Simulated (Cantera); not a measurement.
An isothermal, constant-pressure homogeneous reactor starts with 38.3 % CH4, 53.6 % CO2, 8.05 % H2, at 1400 K and 0.590 bar.

Computed with Cantera and GRI-Mech 3.0 (53 species, 325 reactions).

x: mole fraction; the columns are a selection and need not sum to one.

```
t (s)     x CH4  x CO2    x H2    x C2H2     x CH2CO  x H2O2    x C2H4
--------  -----  -----  ------  --------  ----------  ------  --------
0.000300  0.383  0.536  0.0805  1.94e-12      <1e-12  <1e-12   1.12e-8
0.000726  0.383  0.536  0.0805  8.16e-11      <1e-12  <1e-12   1.42e-7
0.00176   0.383  0.536  0.0805   2.57e-9    1.72e-12  <1e-12   1.23e-6
0.00425   0.383  0.536  0.0805   4.35e-8    2.02e-11  <1e-12   6.45e-6
0.0103    0.383  0.536  0.0805   5.64e-7    1.78e-10  <1e-12   3.02e-5
0.0249    0.382  0.536  0.0806   7.54e-6  (withheld)  <1e-12  0.000146
0.0602    0.381  0.535  0.0810   9.08e-5  (withheld)  <1e-12  0.000588
0.146     0.377  0.531  0.0824  0.000724  (withheld)  <1e-12   0.00151
0.353     0.367  0.522  0.0868   0.00355  (withheld)  <1e-12   0.00239
0.854     0.344  0.500  0.0967    0.0115  (withheld)  <1e-12   0.00274
2.07      0.297  0.448   0.111    0.0280  (withheld)  <1e-12   0.00323
5.00      0.215  0.344   0.125    0.0559  (withheld)  <1e-12   0.00444
```

### Question
Fill in the missing entries.

### Answer

- 0.0249, x CH2CO: 1.45e-9
- 0.0602, x CH2CO: 1.01e-8
- 0.146, x CH2CO: 5.23e-8
- 0.353, x CH2CO: 2.28e-7
- 0.854, x CH2CO: 8.96e-7
- 2.07, x CH2CO: 3.30e-6
- 5.00, x CH2CO: 1.11e-5
